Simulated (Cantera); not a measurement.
Source: NASA polynomial tables (part measured, part estimated), evaluated in Cantera. Values are per mole of reaction as written; species without (g) are pure solids or liquids, kept so even where they would boil at 1 bar.

Task: Between 300 and 948 K, where is each reaction favourable under standard conditions?
- 4 FeS₂ + 8 O₃(g) ⇌ S₂(g) + 2 Fe₂(SO₄)₃

Result: 
- 4 FeS₂ + 8 O₃(g) ⇌ S₂(g) + 2 Fe₂(SO₄)₃: ΔG° is -5102 kJ at 300 K and -4288 kJ at 948 K; it stays negative (K > 1). ΔH° is -5450 kJ and ΔS° -1226 J/K at 948 K.
